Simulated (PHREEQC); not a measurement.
0.1 mol of Quartz (SiO2) is brought to equilibrium with 1 kg of water, with rising amounts of NH4Br, at 20 °C. O2 is buffered at 0.21 atm. The system is closed to CO2. Solids allowed: Quartz. Others were left out.

The numbers come from PHREEQC with the ion-association model, phreeqc.dat.

| NH4Br added (mol) | pH | dissolved Si (mol/kgw) |
|---|---|---|
| 0 | 6.88 | 8.81e-5 |
| 0.0417 | 5.47 | 8.70e-5 |
| 0.0833 | 5.34 | 8.59e-5 |
| 0.125 | 5.27 | 8.48e-5 |
| 0.167 | 5.22 | 8.38e-5 |
| 0.208 | … | 8.27e-5 |
| 0.25 | 5.15 | 8.17e-5 |
| 0.292 | 5.13 | … |
| 0.333 | 5.11 | … |
| 0.375 | 5.09 | 7.87e-5 |
| 0.417 | 5.07 | 7.77e-5 |
| 0.458 | 5.06 | 7.68e-5 |
| 0.5 | 5.05 | 7.58e-5 |

Question: Some entries are withheld; supply them.

Answer: 
- 0.208, pH: 5.18
- 0.292, dissolved Si (mol/kgw): 8.07e-5
- 0.333, dissolved Si (mol/kgw): 7.97e-5
